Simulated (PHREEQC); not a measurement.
PHREEQC input (ion-association model, phreeqc.dat):

```
SOLUTION 1
  temp 25
  units mmol/kgw
  pH 7 charge
  Cl 0.28
END
USE solution 1
INCREMENTAL_REACTIONS true
KINETICS 1
  Pyrite
    -m0 0.61
    -parms -0.5 0.67 0.5 -0.11
  -steps 10000 5800 9300 14700 23300 36900 58000 93000 147000 233000 369000 580000 930000 1.47e+06 2.33e+06 3.69e+06
  -cvode true
EQUILIBRIUM_PHASES 1
  Fe(OH)3(a) 0 0
  O2(g) -0.68 10
SELECTED_OUTPUT 1
  -reset false
  -pH true
  -pe true
  -ionic_strength true
  -water true
  -kinetic_reactants Pyrite
  -totals Cl Fe S Fe(2) Fe(3) S(-2) S(6)
  -molalities H+ Fe+2 Cl- SO4-2 OH- O2 HSO4- S-2 HS- H2S
    FeOH+ Fe(OH)3- FeCl+ FeSO4 FeHSO4+ Fe(HS)2 Fe(HS)3- Fe+3 FeOH+2 Fe(OH)2+
    Fe(OH)3 Fe(OH)4- Fe(OH)2 Fe2(OH)2+4 Fe3(OH)4+5 FeCl+2 FeCl2+ FeCl3 FeSO4+ FeHSO4+2
    Fe(SO4)2-
  -equilibrium_phases Fe(OH)3(a)
  -saturation_indices Pyrite
PRINT
  -reset false
END
```

Selected output (columns that matter, 9 of 16 rows; time (s) added in front):

```
time (s)	pH	mu	Fe	S	m_H+	m_Cl-	m_SO4-2	m_OH-	m_HSO4-	m_Fe+3	m_FeOH+2	si_Pyrite	k_Pyrite	dk_Pyrite
10000	3.5591	0.00028322	5.0092e-07	1.0018e-06	0.00028123	0.00028	9.7699e-07	3.7392e-11	2.4747e-08	1.0771e-08	2.2971e-07	-234.29	0.61	-5.0092e-07
25100	3.5563	0.00028807	1.2568e-06	2.5137e-06	0.00028307	0.00028	2.4507e-06	3.716e-11	6.2443e-08	2.7303e-08	5.7815e-07	-233.09	0.61	-4.6551e-07
63100	3.5495	0.00030029	3.1567e-06	6.3135e-06	0.0002877	0.00028	6.1507e-06	3.6591e-11	1.5903e-07	7.0331e-08	1.4632e-06	-231.87	0.61	-1.1645e-06
158000	3.533	0.00033071	7.887e-06	1.5774e-05	0.0002991	0.00028	1.5339e-05	3.5262e-11	4.1078e-07	1.8661e-07	3.7214e-06	-230.65	0.60999	-2.8886e-06
398000	3.4951	0.00040716	1.9765e-05	3.953e-05	0.00032708	0.00028	3.8248e-05	3.2386e-11	1.1104e-06	5.353e-07	9.6849e-06	-229.37	0.60998	-7.2613e-06
631000	3.4626	0.00048063	3.1192e-05	6.2385e-05	0.00035313	0.00027999	6.0051e-05	3.011e-11	1.8681e-06	9.4514e-07	1.5729e-05	-228.72	0.60997	-1.1427e-05
1.58e+06	3.3599	0.00077087	7.6894e-05	0.00015379	0.00044994	0.00027998	0.00014461	2.3928e-11	5.591e-06	3.2379e-06	4.1361e-05	-227.36	0.60992	-2.7786e-05
3.98e+06	3.2057	0.0014344	0.00018853	0.00037706	0.00064811	0.00027992	0.00033235	1.6962e-11	1.7752e-05	1.1859e-05	0.00010143	-225.99	0.60981	-6.7838e-05
1e+07	3.0219	0.0027652	0.00045611	0.00091222	0.0010029	0.00027977	0.00070092	1.1284e-11	5.4664e-05	3.8066e-05	0.00020058	-224.76	0.60954	-0.00016246
```
